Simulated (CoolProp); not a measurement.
R1234ze(E) at 192.16 K and 0.846 MPa flows at 0.064 m/s in a round tube of 6 mm bore and 15 µm roughness, fully developed (64/Re and Nu = 3.66 if laminar; Colebrook and Gnielinski if turbulent). Each further row changes one setting.

Computed with CoolProp (reference Helmholtz-energy equation of state, Thol 2016).

```csv
case,Reynolds number,Darcy friction factor,pressure drop (Pa/m),heat-transfer coefficient (W/(m² K)),mass flow (kg/h)
as stated,[?],0.112,[?],70.5,[?]
velocity 0.128 m/s,1150,0.0558,[?],70.5,[?]
diameter 12 mm,1150,0.0558,[?],[?],[?]
```

Problem. Complete the blanks.

Solution. 
- as stated, Reynolds number: 573
- as stated, pressure drop (Pa/m): 55.4
- as stated, mass flow (kg/h): 9.47
- velocity 0.128 m/s, pressure drop (Pa/m): 111
- velocity 0.128 m/s, mass flow (kg/h): 18.9
- diameter 12 mm, pressure drop (Pa/m): 13.9
- diameter 12 mm, heat-transfer coefficient (W/(m² K)): 35.3
- diameter 12 mm, mass flow (kg/h): 37.9

Viscosity comes from a separate model (Bell 2016), an estimate that may be off by 10 % or more. Thermal conductivity comes from a separate model (Perkins 2011).
